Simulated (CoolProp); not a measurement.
Isopentane at 356.28 K and 2.49 MPa is throttled through a valve to 1.64 MPa with no heat exchange. Each further row changes one setting.

Values from CoolProp's reference Helmholtz-energy equation of state, Lemmon 2006. It is a short technical equation, of lower accuracy than the large ones.

```csv
case,temperature change (K),final phase,final density (kg/m³)
as stated,+0.1,liquid,553
outlet pressure 0.492 MPa,-0.1,"two-phase, vapour fraction 0.003",488
outlet pressure 2.13 MPa,+0.1,liquid,554
```
